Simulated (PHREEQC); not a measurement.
Part of a PHREEQC output (ion-association model, wateq4f.dat) (species under 1e-09 mol/kgw left out):

```
Initial solution 1.

-----------------------------Solution composition------------------------------

	Elements           Molality       Moles

	Cl                5.000e-05   5.000e-05
	Na                5.028e-03   5.028e-03
	P                 4.900e-03   4.900e-03
	S(6)              3.900e-05   3.900e-05

----------------------------Description of solution----------------------------

                                       pH  =   4.823      Charge balance
                                       pe  =   4.000
                        Activity of water  =   1.000
                 Ionic strength (mol/kgw)  =   5.112e-03
                       Mass of water (kg)  =   1.000e+00
                 Total alkalinity (eq/kg)  =  -1.305e-17
                       Temperature (°C)  =  65.00
                  Electrical balance (eq)  =  -2.716e-17
 Percent error, 100*(Cat-|An|)/(Cat+|An|)  =  -0.00
                               Iterations  =   9
                                  Total H  = 1.110222e+02
                                  Total O  = 5.552597e+01

----------------------------Distribution of species----------------------------

                                               Log       Log       Log    mole V
   Species          Molality    Activity  Molality  Activity     Gamma  cm³/mol

   H+              1.620e-05   1.504e-05    -4.790    -4.823    -0.032      0.00
   OH-             8.702e-09   8.003e-09    -8.060    -8.097    -0.036     (0)
   H2O             5.551e+01   9.998e-01     1.744    -0.000     0.000     18.37
Cl            5.000e-05
   Cl-             5.000e-05   4.599e-05    -4.301    -4.337    -0.036     (0)
Na            5.028e-03
   Na+             5.027e-03   4.631e-03    -2.299    -2.334    -0.036     (0)
   NaSO4-          8.641e-07   7.973e-07    -6.063    -6.098    -0.035     (0)
   NaHPO4-         2.205e-07   2.035e-07    -6.657    -6.692    -0.035     (0)
P             4.900e-03
   H2PO4-          4.854e-03   4.478e-03    -2.314    -2.349    -0.035     (0)
   HPO4-2          3.117e-05   2.253e-05    -4.506    -4.647    -0.141     (0)
   H3PO4           1.508e-05   1.510e-05    -4.822    -4.821     0.001     (0)
   NaHPO4-         2.205e-07   2.035e-07    -6.657    -6.692    -0.035     (0)
S(6)          3.900e-05
   SO4-2           3.802e-05   2.747e-05    -4.420    -4.561    -0.141     (0)
   NaSO4-          8.641e-07   7.973e-07    -6.063    -6.098    -0.035     (0)
   HSO4-           1.175e-07   1.082e-07    -6.930    -6.966    -0.036     (0)

------------------------------Saturation indices-------------------------------

  Phase               SI** log IAP   log K(338 K,   1 atm)

  H2(g)           -17.65    -20.95   -3.30  H2
  H2O(g)           -0.60     -0.00    0.60  H2O
  Halite           -8.33     -6.67    1.66  NaCl
  Mirabilite       -9.76     -9.23    0.53  Na2SO4:10H2O
  O2(g)           -36.02    -39.10   -3.08  O2
  Thenardite       -9.00     -9.23   -0.23  Na2SO4

**For a gas, SI = log10(fugacity). Fugacity = pressure * phi / 1 atm.
  For ideal gases, phi = 1.
```

### Question
What share of the S does its main species hold, and what mean charge does dissolved S carry?

### Answer
SO4-2 holds 97 % of the S; over all its species the charge per S is -1.97.

This is a speciation only: nothing precipitates in the calculation. Species that the database lacks are ignored. H3PO4, which wateq4f.dat lacks, is added to it with the constant of phreeqc.dat. Constants without temperature data keep their 25 °C values here. Rows of some solids may be left out of the saturation table. The pe isn't typed and stays at its default of 4, so the indices of metals, sulfur and redox gases mean little. Solids whose constants lack an enthalpy keep their 25 °C log K in the table.
